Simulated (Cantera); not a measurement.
Gas-phase reforming

An isothermal, constant-pressure homogeneous reactor starts with CH₄ : CO₂ : N₂ = 1 : 4.1 : 0.04 (molar parts), at 1650 K and 1.10 bar.

Computed with Cantera and GRI-Mech 3.0 (53 species, 325 reactions).

```
t (s)        x CH₄  x CO₂     x H₂O     x C₂H   x CH₂CO
--------  --------  -----  --------  --------  --------
0.000200     0.194  0.797   2.89e-5  6.55e-12  9.99e-11
0.000419     0.192  0.797   8.74e-5  5.59e-11  9.38e-10
0.000878     0.189  0.796  0.000321  4.18e-10   1.02e-8
0.00184      0.180  0.790   0.00138   2.69e-9   1.26e-7
0.00385      0.162  0.775   0.00565   1.05e-8   1.27e-6
0.00808      0.136  0.741    0.0190   2.38e-8   6.39e-6
0.0169       0.102  0.682    0.0522   4.09e-8   1.89e-5
0.0355      0.0618  0.587     0.113   6.57e-8   4.68e-5
0.0743      0.0259  0.482     0.175   9.79e-8   9.03e-5
0.156       0.0108  0.408     0.195   9.66e-8   8.88e-5
0.326      0.00824  0.350     0.192   5.15e-8   4.62e-5
0.683      0.00608  0.302     0.186   1.97e-8   1.78e-5
1.43       0.00316  0.270     0.181   4.46e-9   4.32e-6
3.00      0.000696  0.257     0.179  2.60e-10   3.57e-7
```
x: mole fraction; the columns are a selection and need not sum to one.

Equilibrium at this temperature and pressure: CH₄ 2.65e-9, CO₂ 0.255, H₂O 0.179, C₂H <1e-12, CH₂CO <1e-12 (gas phase only).
